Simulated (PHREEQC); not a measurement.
PHREEQC input (ion-association model, wateq4f.dat):

```
SOLUTION 1
  temp 20
  units mmol/kgw
  pH 7 charge
  S(-2) 1.4
  Na 2.8
  S(6) 2
  Mn(2) 2
END
```

Output (species under 1e-08 mol/kgw left out):

```
Initial solution 1.

-----------------------------Solution composition------------------------------

	Elements           Molality       Moles

	Mn(2)             2.000e-03   2.000e-03
	Na                2.800e-03   2.800e-03
	S(-2)             1.400e-03   1.400e-03
	S(6)              2.000e-03   2.000e-03

----------------------------Description of solution----------------------------

                                       pH  =  10.833      Charge balance
                                       pe  =   4.000
                        Activity of water  =   1.000
                 Ionic strength (mol/kgw)  =   8.465e-03
                       Mass of water (kg)  =   1.000e+00
                 Total alkalinity (eq/kg)  =   2.800e-03
                       Temperature (°C)  =  20.00
                  Electrical balance (eq)  =   2.397e-13
 Percent error, 100*(Cat-|An|)/(Cat+|An|)  =   0.00
                               Iterations  =  10
                                  Total H  = 1.110152e+02
                                  Total O  = 5.551561e+01

---------------------------------Redox couples---------------------------------

	Redox couple             pe  Eh (volts)

	S(-2)/S(6)          -7.8798     -0.4583

----------------------------Distribution of species----------------------------

                                               Log       Log       Log    mole V
   Species          Molality    Activity  Molality  Activity     Gamma  cm³/mol

   OH-             5.087e-04   4.617e-04    -3.294    -3.336    -0.042     (0)
   H2O             5.551e+01   9.999e-01     1.744    -0.000     0.000     18.05
Mn(2)         2.000e-03
   Mn+2            9.864e-04   6.862e-04    -3.006    -3.164    -0.158     (0)
   MnOH+           8.697e-04   7.923e-04    -3.061    -3.101    -0.040     (0)
   MnSO4           1.402e-04   1.405e-04    -3.853    -3.852     0.001     (0)
   Mn(OH)3-        3.753e-06   3.420e-06    -5.426    -5.466    -0.040     (0)
Na            2.800e-03
   Na+             2.783e-03   2.533e-03    -2.556    -2.596    -0.041     (0)
   NaSO4-          1.710e-05   1.559e-05    -4.767    -4.807    -0.040     (0)
S(-2)         1.400e-03
   HS-             1.389e-03   1.261e-03    -2.857    -2.899    -0.042     (0)
   S-2             1.061e-05   7.311e-06    -4.974    -5.136    -0.162     (0)
   H2S             1.893e-07   1.897e-07    -6.723    -6.722     0.001     (0)
S(6)          2.000e-03
   SO4-2           1.843e-03   1.269e-03    -2.735    -2.897    -0.162     (0)
   MnSO4           1.402e-04   1.405e-04    -3.853    -3.852     0.001     (0)
   NaSO4-          1.710e-05   1.559e-05    -4.767    -4.807    -0.040     (0)

------------------------------Saturation indices-------------------------------

  Phase               SI** log IAP   log K(293 K,   1 atm)

  Birnessite        4.57     48.17   43.60  MnO2
  H2(g)           -29.67    -32.79   -3.13  H2
  H2O(g)           -1.64     -0.00    1.64  H2O
  H2S(g)           -5.78     -6.72   -0.94  H2S
  Hausmannite      22.88     85.17   62.29  Mn3O4
  Manganite         7.99     33.33   25.34  MnOOH
  Mirabilite       -6.74     -8.09   -1.35  Na2SO4:10H2O
  MnS(Green)        0.90      4.77    3.87  MnS
  MnSO4            -8.92     -6.06    2.86  MnSO4
  Nsutite           5.60     48.17   42.56  MnO2
  O2(g)           -25.58    -28.43   -2.85  O2
  Pyrochroite       3.30     18.50   15.20  Mn(OH)2
  Pyrolusite        5.97     48.17   42.19  MnO2
  Sulfur           17.99      2.86  -15.12  S
  Thenardite       -7.92     -8.09   -0.17  Na2SO4

**For a gas, SI = log10(fugacity). Fugacity = pressure * phi / 1 atm.
  For ideal gases, phi = 1.
```

This is a speciation only: nothing precipitates in the calculation. Examples of supersaturated solids here: Pyrochroite, MnS(Green). Others may be too. The polysulfide entries of wateq4f.dat were taken out for this run. Rows of some solids may be left out of the saturation table. The pe isn't typed and stays at its default of 4, so the indices of metals, sulfur and redox gases mean little.
